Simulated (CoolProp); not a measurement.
The fluid at 265.66 K and 0.904 MPa flows at 1.2 m/s in a round tube of 10 mm bore and 45 µm roughness, fully developed (64/Re and Nu = 3.66 if laminar; Colebrook and Gnielinski if turbulent). The same conditions are run with several fluids, on thermodynamics alone (safety and materials aside).

Model: reference Helmholtz-energy equation of state of each fluid (R1234yf: Lemmon 2022; R236FA: Pan 2012; R236EA: Rui 2013; n-hexane: Thol 2019; R407C: Lemmon 2003), in CoolProp. Blends and air are pseudo-pure fits.

| fluid | Reynolds number | Darcy friction factor | pressure drop (Pa/m) | heat-transfer coefficient (W/(m² K)) | mass flow (kg/h) |
|---|---|---|---|---|---|
| R1234yf | (withheld) | 0.0309 | 2680 | 3290 | 408 |
| R236FA | 39500 | 0.0318 | 3360 | 2740 | 498 |
| R236EA | 28900 | 0.0326 | (withheld) | 2490 | 518 |
| n-hexane | 19300 | (withheld) | (withheld) | 2220 | 232 |
| R407C | (withheld) | 0.0309 | 2810 | 4150 | 429 |

Task: Complete the blanks.

Result: 
- R1234yf, Reynolds number: 65400
- R236EA, pressure drop (Pa/m): 3580
- n-hexane, Darcy friction factor: 0.0339
- n-hexane, pressure drop (Pa/m): 1670
- R407C, Reynolds number: 66300

Transport values come from each fluid's own correlations; those of R1234yf, R236FA, R236EA are estimates that may be off by 10 % or more.
